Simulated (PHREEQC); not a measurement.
0.1 mol of Otavite (CdCO3) is brought to equilibrium with 1 kg of water holding 0.03 mol NaCl, at 25 °C, the pH being set by adding NaOH or HCl. Oxygen alone is held at its pressure in air (log pO2 = -0.68). CO2 from the air is kept out. The run lets Otavite, Cd(OH)2, CdOHCl, Nahcolite, Natron precipitate or redissolve, and no other solid.

Equilibrium calculation in PHREEQC: ion-association model, wateq4f.dat.

```tsv
pH	dissolved Cd (mol/kgw)	dissolved C (mol/kgw)	Cd(OH)2 (mol)	CO2 (mol/kgw)
5	0.00482	0.00482	0	0.00456
5.6	0.00123	0.00123	0	0.00101
5.9	0.000661	0.000661	0	0.000465
6.5	0.000226	0.000226	0	8.46e-5
6.8	0.000144	0.000144	0	3.32e-5
7.4	6.60e-5	6.60e-5	0	4.60e-6
7.7	4.60e-5	4.60e-5	0	1.66e-6
8.3	2.33e-5	2.33e-5	0	2.14e-7
8.6	1.69e-5	1.69e-5	0	7.70e-8
9.2	9.93e-6	9.93e-6	0	1.03e-8
9.5	8.39e-6	8.39e-6	0	3.84e-9
10.1	5.49e-6	1.25e-5	6.97e-6	8.46e-10
10.4	2.50e-6	3.85e-5	3.60e-5	8.46e-10
11	7.10e-7	0.000487	0.000486	8.45e-10
```

Cd(OH)2 from pH = 10.1.
